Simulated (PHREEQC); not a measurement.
Solution (38 °C): 0.054 mol/kgw KHSO4, 8.3e-06 mol/kgw Sr(OH)2, 0.00011 mol/kgw NaNO3 and 8.4e-05 mol/kgw Sr(NO3)2. Closed to the air; pH follows from the charge balance.

The numbers come from PHREEQC with the ion-association model, phreeqc.dat.

Each row changes one thing in this solution. This is a speciation only: nothing precipitates in the calculation.

```json
[
 {"case": "as made", "pH": "1.68", "ionic strength (mol/kgw)": "0.0983", "K+ (mol/kgw)": "0.0505", "HSO4- (mol/kgw)": "0.0285", "SO4-2 (mol/kgw)": "0.0220", "KSO4- (mol/kgw)": "0.00345", "SI of Celestite (SrSO4)": "-0.04"},
 {"case": "diluted 100-fold with water", "pH": "3.31", "ionic strength (mol/kgw)": "0.00156", "K+ (mol/kgw)": "0.000538", "HSO4- (mol/kgw)": "2.86e-5", "SO4-2 (mol/kgw)": "0.000509", "KSO4- (mol/kgw)": "2.00e-6", "SI of Celestite (SrSO4)": "-2.79"},
 {"case": "diluted 2-fold with water", "pH": "1.90", "ionic strength (mol/kgw)": "0.0542", "K+ (mol/kgw)": "0.0257", "HSO4- (mol/kgw)": "0.0121", "SO4-2 (mol/kgw)": "0.0135", "KSO4- (mol/kgw)": "0.00132", "SI of Celestite (SrSO4)": "-0.37"},
 {"case": "0.0032 mol/kgw H2SO4 added", "pH": "?", "ionic strength (mol/kgw)": "0.102", "K+ (mol/kgw)": "0.0506", "HSO4- (mol/kgw)": "0.0317", "SO4-2 (mol/kgw)": "0.0220", "KSO4- (mol/kgw)": "0.00342", "SI of Celestite (SrSO4)": "-0.04"},
 {"case": "KHSO4 from 0.054 to 0.54 mol/kgw", "pH": "0.90", "ionic strength (mol/kgw)": "0.743", "K+ (mol/kgw)": "0.475", "HSO4- (mol/kgw)": "0.373", "SO4-2 (mol/kgw)": "0.101", "KSO4- (mol/kgw)": "0.0653", "SI of Celestite (SrSO4)": "+0.05"},
 {"case": "diluted 5-fold with water", "pH": "2.20", "ionic strength (mol/kgw)": "0.0245", "K+ (mol/kgw)": "?", "HSO4- (mol/kgw)": "0.00362", "SO4-2 (mol/kgw)": "0.00684", "KSO4- (mol/kgw)": "0.000339", "SI of Celestite (SrSO4)": "-0.85"},
 {"case": "diluted 10-fold with water", "pH": "?", "ionic strength (mol/kgw)": "0.0133", "K+ (mol/kgw)": "0.00529", "HSO4- (mol/kgw)": "?", "SO4-2 (mol/kgw)": "0.00395", "KSO4- (mol/kgw)": "0.000113", "SI of Celestite (SrSO4)": "-1.24"}
]
```

**Question.** Some entries are withheld; supply them.

**Answer.** 
- 0.0032 mol/kgw H2SO4 added, pH: 1.63
- diluted 5-fold with water, K+ (mol/kgw): 0.0105
- diluted 10-fold with water, pH: 2.44
- diluted 10-fold with water, HSO4- (mol/kgw): 0.00134

The ionic strength passes 0.7 mol/kgw, the rough limit of the ion-association models, in KHSO4 from 0.054 to 0.54 mol/kgw. Species that the database lacks are ignored. Away from 25 °C the constants follow the database's enthalpies or fits; those with neither stay at their 25 °C values.
